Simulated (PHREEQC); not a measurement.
PHREEQC input (Pitzer model, pitzer.dat):

```
SOLUTION 1
  temp 25
  units mol/kgw
  pH 7 charge
  Cl 0.96
  Ba 0.48
END
```

Output (species under 1e-10 mol/kgw left out):

```
Initial solution 1.

-----------------------------Solution composition------------------------------

	Elements           Molality       Moles

	Ba                4.800e-01   4.800e-01
	Cl                9.600e-01   9.600e-01

----------------------------Description of solution----------------------------

                                       pH  =   6.859      Charge balance
                                       pe  =   4.000
    Specific Conductance (µS/cm,  25°C)  = 63223
                        Density (g/cm³)  =   1.08216
                               Volume (L)  =   1.01644
                        Activity of water  =   0.976
                 Ionic strength (mol/kgw)  =   1.440e+00
                       Mass of water (kg)  =   1.000e+00
                 Total alkalinity (eq/kg)  =   4.875e-15
                       Temperature (°C)  =  25.00
                  Electrical balance (eq)  =   9.161e-09
 Percent error, 100*(Cat-|An|)/(Cat+|An|)  =   0.00
                               Iterations  =   5
                         Gamma iterations  =   3
                      Osmotic coefficient  =   0.92987
                         Density of water  =   0.99704
                                  Total H  = 1.110124e+02
                                  Total O  = 5.550622e+01

----------------------------Distribution of species----------------------------

                                                    MacInnes  MacInnes
                                MacInnes       Log       Log       Log    mole V
   Species          Molality    Activity  Molality  Activity     Gamma  cm³/mol

   OH-             1.602e-07   7.146e-08    -6.795    -7.146    -0.351     -1.44
   H+              1.602e-07   1.383e-07    -6.795    -6.859    -0.064      0.00
   H2O             5.551e+01   9.762e-01     1.744    -0.010     0.000     18.07
Ba            4.800e-01
   Ba+2            4.800e-01   1.187e-01    -0.319    -0.925    -0.607    -10.15
Cl            9.600e-01
   Cl-             9.600e-01   5.621e-01    -0.018    -0.250    -0.232     19.11

------------------------------Saturation indices-------------------------------

  Phase               SI** log IAP   log K(298 K,   1 atm)

  H2O(g)           -1.51     -0.01    1.50  H2O

**For a gas, SI = log10(fugacity). Fugacity = pressure * phi / 1 atm.
  For ideal gases, phi = 1.
```

Precipitation was switched off in this run. Rows of some solids may be left out of the saturation table. The pe isn't typed and stays at its default of 4, so the indices of metals, sulfur and redox gases mean little.
